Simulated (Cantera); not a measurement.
Charge: 1 mol Ti(NMe2)4, 2.3 mol N2, 0.93 mol C3H8, equilibrated at 827 °C and 10.0 mbar.

These are equilibrium values from Cantera (NASA tables, ideal gas, pure condensed phases), not measurements of a reactor. Candidate condensed phases: C, C6H6, C7H8, C8H18, Ti, TiC, TiN; 93 gas species. The feed counts by its element totals alone. TiN: taken at fixed stoichiometry. Kinetics and transport are ignored.

Base state: H2 0.805, N2 0.195, CH4 0.000233 (mole fractions); condensed: C(graphite) + TiN(s).

Question: What changes in the equilibrium state with this change: temperature from 827 °C to 1227 °C?

Answer: 
```tsv
species	before	after
H2	0.805	0.785
N2	0.195	0.215
HCN	8.80e-6	0.000434
H	2.32e-7	0.000156
CH4	0.000233	1.58e-5
C(graphite), mol	10.8	9.78
TiN(s), mol	1.00	0
TiC(s), mol	0	1.00
```
TiC: taken at fixed stoichiometry.
